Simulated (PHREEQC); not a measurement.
Part of a PHREEQC output (ion-association model, phreeqc.dat) (species under 1e-09 mol/kgw left out):

```
Initial solution 1.

-----------------------------Solution composition------------------------------

	Elements           Molality       Moles

	B                 2.590e-02   2.590e-02
	Cu(2)             1.200e-03   1.200e-03
	F                 9.600e-03   9.600e-03
	N(5)              8.500e-04   8.500e-04

----------------------------Description of solution----------------------------

                                       pH  =   2.880      Charge balance
                                       pe  =   4.000
    Specific Conductance (µS/cm,  25°C)  = 677
                        Density (g/cm³)  =   0.99793
                               Volume (L)  =   1.00390
                        Activity of water  =   0.999
                 Ionic strength (mol/kgw)  =   4.990e-03
                       Mass of water (kg)  =   1.000e+00
                 Total alkalinity (eq/kg)  =  -8.050e-03
                       Temperature (°C)  =  25.00
                  Electrical balance (eq)  =   5.084e-15
 Percent error, 100*(Cat-|An|)/(Cat+|An|)  =   0.00
                               Iterations  =  12
                                  Total H  = 1.110872e+02
                                  Total O  = 5.558100e+01

----------------------------Distribution of species----------------------------

                                               Log       Log       Log    mole V
   Species          Molality    Activity  Molality  Activity     Gamma  cm³/mol

   H+              1.410e-03   1.317e-03    -2.851    -2.880    -0.030      0.00
   H2O             5.551e+01   9.995e-01     1.744    -0.000     0.000     18.07
B             2.590e-02
   H3BO3           2.359e-02   2.362e-02    -1.627    -1.627     0.000     39.23
   BF4-            1.368e-03   1.269e-03    -2.864    -2.897    -0.033     (0)
   BF2(OH)2-       5.027e-04   4.660e-04    -3.299    -3.332    -0.033     (0)
   BF3OH-          4.303e-04   3.989e-04    -3.366    -3.399    -0.033     (0)
   BF(OH)3-        6.010e-06   5.572e-06    -5.221    -5.254    -0.033     (0)
   H2BO3-          1.113e-08   1.032e-08    -7.953    -7.986    -0.033     (0)
Cu(2)         1.200e-03
   Cu+2            1.190e-03   8.890e-04    -2.925    -3.051    -0.126    -26.49
   CuF+            1.034e-05   9.586e-06    -4.985    -5.018    -0.033     (0)
   CuOH+           7.280e-09   6.748e-09    -8.138    -8.171    -0.033     (0)
F             9.600e-03
   BF4-            1.368e-03   1.269e-03    -2.864    -2.897    -0.033     (0)
   HF              1.169e-03   1.170e-03    -2.932    -2.932     0.000     12.50
   F-              6.398e-04   5.925e-04    -3.194    -3.227    -0.033     -1.28
   BF2(OH)2-       5.027e-04   4.660e-04    -3.299    -3.332    -0.033     (0)
   BF3OH-          4.303e-04   3.989e-04    -3.366    -3.399    -0.033     (0)
   CuF+            1.034e-05   9.586e-06    -4.985    -5.018    -0.033     (0)
   BF(OH)3-        6.010e-06   5.572e-06    -5.221    -5.254    -0.033     (0)
   HF2-            2.869e-06   2.660e-06    -5.542    -5.575    -0.033     22.10
N(5)          8.500e-04
   NO3-            8.500e-04   7.866e-04    -3.071    -3.104    -0.034     29.53

------------------------------Saturation indices-------------------------------

  Phase               SI** log IAP   log K(298 K,   1 atm)

  H2(g)           -13.81    -16.91   -3.10  H2
  H2O(g)           -1.50     -0.00    1.50  H2O
  O2(g)           -55.67    -58.56   -2.89  O2

**For a gas, SI = log10(fugacity). Fugacity = pressure * phi / 1 atm.
  For ideal gases, phi = 1.
```

Question: What share of the F does its main species hold, and what mean charge does dissolved F carry?

Answer: BF4- holds 57 % of the F; over all its species the charge per F is -0.31.

No solid was allowed to form. Real BF4- forms and hydrolyses slowly; the run takes it at equilibrium. Rows of some solids may be left out of the saturation table. The pe isn't typed and stays at its default of 4, so the indices of metals, sulfur and redox gases mean little. The printed conductance leaves out ions that have no diffusion coefficient in the database.
